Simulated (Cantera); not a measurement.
Feed: 1 mol CH₄, 4.4 mol CO₂, 0.17 mol N₂, held at 5.03 Torr.

Equilibrium computed with Cantera from the NASA thermochemical tables; the gas is ideal and each condensed phase is pure. Candidate condensed phases: C, C₆H₆, C₇H₈, C₈H₁₈, H₂O; 136 gas species. Rates play no part.

log p: log10 of the partial pressure in bar; nothing condenses.

| T (°C) | log p CO | log p CO₂ | log p H₂O | log p H₂ | log p N₂ | log p H | log p OH |
|---|---|---|---|---|---|---|---|
| 975 | -2.56 | -2.69 | -3.02 | -3.09 | -3.82 | -7.88 | -9.80 |
| 1075 | -2.55 | -2.70 | -2.99 | -3.13 | -3.82 | -7.20 | -8.85 |
| 1175 | -2.54 | -2.72 | -2.96 | -3.17 | -3.82 | ___ | ___ |
| 1275 | -2.54 | -2.73 | -2.94 | -3.20 | -3.82 | ___ | ___ |
| 1375 | -2.53 | -2.74 | -2.93 | -3.23 | -3.82 | -5.66 | -6.71 |
| 1475 | -2.53 | -2.75 | -2.92 | -3.26 | -3.82 | -5.27 | -6.16 |
| 1575 | -2.52 | -2.75 | -2.91 | -3.28 | -3.82 | -4.92 | -5.68 |
| 1675 | -2.52 | -2.76 | -2.90 | -3.30 | -3.82 | -4.60 | -5.24 |
| 1775 | -2.52 | -2.77 | -2.90 | -3.33 | -3.83 | -4.31 | -4.85 |
| 1875 | -2.52 | -2.77 | -2.90 | -3.35 | -3.83 | -4.06 | -4.50 |

**Question.** Fill in the missing entries.

**Answer.** 
- 1275, log p H: -6.11
- 1275, log p OH: -7.33
- 1175, log p H: -6.62
- 1175, log p OH: -8.04
